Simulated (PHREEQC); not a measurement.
PHREEQC input (ion-association model, wateq4f.dat):

```
SOLUTION 1
  temp 20
  units mol/kgw
  pH 7 charge
  S(6) 0.04825
  Mn(2) 0.048
  Cl 0.068
  Zn 0.034
  Na 0.0005
END
```

Output:

```
Initial solution 1.

-----------------------------Solution composition------------------------------

	Elements           Molality       Moles

	Cl                6.800e-02   6.800e-02
	Mn(2)             4.800e-02   4.800e-02
	Na                5.000e-04   5.000e-04
	S(6)              4.825e-02   4.825e-02
	Zn                3.400e-02   3.400e-02

----------------------------Description of solution----------------------------

                                       pH  =   5.536      Charge balance
                                       pe  =   4.000
                        Activity of water  =   0.997
                 Ionic strength (mol/kgw)  =   1.919e-01
                       Mass of water (kg)  =   1.000e+00
                 Total alkalinity (eq/kg)  =   9.133e-16
                       Temperature (°C)  =  20.00
                  Electrical balance (eq)  =  -3.479e-13
 Percent error, 100*(Cat-|An|)/(Cat+|An|)  =  -0.00
                               Iterations  =  12
                                  Total H  = 1.110124e+02
                                  Total O  = 5.569922e+01

----------------------------Distribution of species----------------------------

                                               Log       Log       Log    mole V
   Species          Molality    Activity  Molality  Activity     Gamma  cm³/mol

   H+              3.635e-06   2.909e-06    -5.440    -5.536    -0.097      0.00
   OH-             3.268e-09   2.327e-09    -8.486    -8.633    -0.147     (0)
   H2O             5.551e+01   9.971e-01     1.744    -0.001     0.000     18.05
Cl            6.800e-02
   Cl-             6.407e-02   4.593e-02    -1.193    -1.338    -0.145     (0)
   MnCl+           2.816e-03   2.093e-03    -2.550    -2.679    -0.129     (0)
   ZnCl+           9.543e-04   6.901e-04    -3.020    -3.161    -0.141     (0)
   MnCl2           4.015e-05   4.196e-05    -4.396    -4.377     0.019     (0)
   ZnCl2           3.112e-05   3.252e-05    -4.507    -4.488     0.019     (0)
   ZnOHCl          3.484e-06   3.642e-06    -5.458    -5.439     0.019     (0)
   ZnCl3-          2.248e-06   1.626e-06    -5.648    -5.789    -0.141     (0)
   MnCl3-          7.143e-07   5.308e-07    -6.146    -6.275    -0.129     (0)
   ZnCl4-2         1.179e-07   3.594e-08    -6.928    -7.444    -0.516     (0)
H(0)          1.206e-22
   H2              6.031e-23   6.303e-23   -22.220   -22.200     0.019     (0)
Mn(2)         4.800e-02
   Mn+2            3.348e-02   1.118e-02    -1.475    -1.951    -0.476     (0)
   MnSO4           1.167e-02   1.219e-02    -1.933    -1.914     0.019     (0)
   MnCl+           2.816e-03   2.093e-03    -2.550    -2.679    -0.129     (0)
   MnCl2           4.015e-05   4.196e-05    -4.396    -4.377     0.019     (0)
   MnCl3-          7.143e-07   5.308e-07    -6.146    -6.275    -0.129     (0)
   MnOH+           8.761e-08   6.510e-08    -7.057    -7.186    -0.129     (0)
   Mn(OH)3-        9.605e-21   7.137e-21   -20.017   -20.146    -0.129     (0)
Na            5.000e-04
   Na+             4.842e-04   3.620e-04    -3.315    -3.441    -0.126     (0)
   NaSO4-          1.581e-05   1.186e-05    -4.801    -4.926    -0.125     (0)
O(0)          0.000e+00
   O2              0.000e+00   0.000e+00   -49.642   -49.623     0.019     (0)
S(6)          4.825e-02
   SO4-2           2.255e-02   6.754e-03    -1.647    -2.170    -0.524     (0)
   MnSO4           1.167e-02   1.219e-02    -1.933    -1.914     0.019     (0)
   ZnSO4           1.018e-02   1.064e-02    -1.992    -1.973     0.019     (0)
   Zn(SO4)2-2      1.919e-03   6.073e-04    -2.717    -3.217    -0.500     (0)
   NaSO4-          1.581e-05   1.186e-05    -4.801    -4.926    -0.125     (0)
   HSO4-           2.341e-06   1.717e-06    -5.631    -5.765    -0.135     (0)
Zn            3.400e-02
   Zn+2            2.091e-02   6.986e-03    -1.680    -2.156    -0.476     (0)
   ZnSO4           1.018e-02   1.064e-02    -1.992    -1.973     0.019     (0)
   Zn(SO4)2-2      1.919e-03   6.073e-04    -2.717    -3.217    -0.500     (0)
   ZnCl+           9.543e-04   6.901e-04    -3.020    -3.161    -0.141     (0)
   ZnCl2           3.112e-05   3.252e-05    -4.507    -4.488     0.019     (0)
   ZnOHCl          3.484e-06   3.642e-06    -5.458    -5.439     0.019     (0)
   ZnOH+           2.380e-06   1.785e-06    -5.623    -5.748    -0.125     (0)
   ZnCl3-          2.248e-06   1.626e-06    -5.648    -5.789    -0.141     (0)
   ZnCl4-2         1.179e-07   3.594e-08    -6.928    -7.444    -0.516     (0)
   Zn(OH)2         9.885e-09   1.033e-08    -8.005    -7.986     0.019     (0)
   Zn(OH)3-        1.493e-14   1.120e-14   -13.826   -13.951    -0.125     (0)
   Zn(OH)4-2       1.923e-21   6.083e-22   -20.716   -21.216    -0.500     (0)

------------------------------Saturation indices-------------------------------

  Phase               SI** log IAP   log K(293 K,   1 atm)

  Bianchite        -2.57     -4.33   -1.76  ZnSO4:6H2O
  Birnessite      -15.41     28.19   43.60  MnO2
  Goslarite        -2.33     -4.33   -2.00  ZnSO4:7H2O
  H2(g)           -19.07    -22.20   -3.13  H2
  H2O(g)           -1.64     -0.00    1.64  H2O
  Halite           -6.35     -4.78    1.57  NaCl
  Hausmannite     -15.86     46.43   62.29  Mn3O4
  Manganite        -6.69     18.65   25.34  MnOOH
  Mirabilite       -7.71     -9.07   -1.35  Na2SO4:10H2O
  MnCl2:4H2O       -7.12     -4.63    2.49  MnCl2:4H2O
  MnSO4            -6.98     -4.12    2.86  MnSO4
  Nsutite         -14.37     28.19   42.56  MnO2
  O2(g)           -46.77    -49.62   -2.85  O2
  Pyrochroite      -6.08      9.12   15.20  Mn(OH)2
  Pyrolusite      -14.00     28.19   42.19  MnO2
  Thenardite       -8.88     -9.05   -0.17  Na2SO4
  Zincite(c)       -2.50      8.92   11.41  ZnO
  Zincosite        -7.58     -4.33    3.25  ZnSO4
  Zn(OH)2-a        -3.54      8.91   12.45  Zn(OH)2
  Zn(OH)2-b        -2.84      8.91   11.75  Zn(OH)2
  Zn(OH)2-c        -3.29      8.91   12.20  Zn(OH)2
  Zn(OH)2-e        -2.59      8.91   11.50  Zn(OH)2
  Zn(OH)2-g        -2.80      8.91   11.71  Zn(OH)2
  Zn2(OH)2SO4      -2.91      4.59    7.50  Zn2(OH)2SO4
  Zn2(OH)3Cl       -4.24     10.96   15.20  Zn2(OH)3Cl
  Zn3O(SO4)2      -19.53      0.26   19.80  ZnO:2ZnSO4
  Zn4(OH)6SO4      -5.98     22.42   28.40  Zn4(OH)6SO4
  Zn5(OH)8Cl2      -7.67     30.83   38.50  Zn5(OH)8Cl2
  ZnCl2           -12.08     -4.83    7.25  ZnCl2
  ZnMetal         -36.37    -10.16   26.22  Zn
  ZnO(a)           -2.39      8.92   11.31  ZnO
  ZnSO4:H2O        -3.89     -4.33   -0.44  ZnSO4:H2O

**For a gas, SI = log10(fugacity). Fugacity = pressure * phi / 1 atm.
  For ideal gases, phi = 1.
```

This is a speciation only: nothing precipitates in the calculation. Rows of some solids may be left out of the saturation table. The pe isn't typed and stays at its default of 4, so the indices of metals, sulfur and redox gases mean little.
